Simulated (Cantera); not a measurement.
## Reactions in the system C-N-O-Si

Cantera with NASA thermochemical tables; ideal gases at 1 bar, condensed phases pure. Values are per mole of reaction as written; species without (g) are pure solids or liquids, kept so even where they would boil at 1 bar. The tables hold silica as quartz up to 1696 K and as liquid above; real silica melts near 1996 K as cristobalite.

CO2(g) + 4 SiC + 2 N2(g) → 2 Si2N2O + 5 C

```csv
T (K),ΔH° (kJ),ΔS° (J/K),ΔG° (kJ),log10 K
1248,-1186.9,-518.8,-539.4,22.58
1298,-1185.2,-517.4,-513.5,20.67
1348,-1183.4,-516.1,-487.7,18.90
1398,-1181.5,-514.8,-461.9,17.26
1448,-1179.7,-513.4,-436.2,15.74
```

2 NO2(g) + 3 Si2C(g) → 3 CO(g) + 4 Si(g) + Si2N2O

```csv
T (K),ΔH° (kJ),ΔS° (J/K),ΔG° (kJ),log10 K
1248,-1131.2,140.3,-1306.2,54.67
1298,-1130.1,141.1,-1313.3,52.85
1348,-1128.9,142.0,-1320.3,51.16
1398,-1127.7,142.9,-1327.5,49.60
1448,-1126.5,143.7,-1334.6,48.14
```

2 NO2(g) + 2 Si(g) → N2(g) + 2 SiO2

```
T (K)  ΔH° (kJ)  ΔS° (J/K)  ΔG° (kJ)  log10 K
-----  --------  ---------  --------  -------
1248    -2767.3     -511.4   -2129.1    89.11
1298    -2766.0     -510.4   -2103.6    84.65
1348    -2764.7     -509.4   -2078.1    80.52
1398    -2763.4     -508.4   -2052.6    76.69
1448    -2762.1     -507.5   -2027.2    73.13
```

Si + C → SiC

| T (K) | ΔH° (kJ) | ΔS° (J/K) | ΔG° (kJ) | log10 K |
|---|---|---|---|---|
| 1248 | -73.0 | -7.8 | -63.3 | 2.65 |
| 1298 | -73.0 | -7.8 | -63.0 | 2.53 |
| 1348 | -73.0 | -7.8 | -62.6 | 2.42 |
| 1398 | -73.0 | -7.8 | -62.2 | 2.32 |
| 1448 | -73.1 | -7.8 | -61.8 | 2.23 |
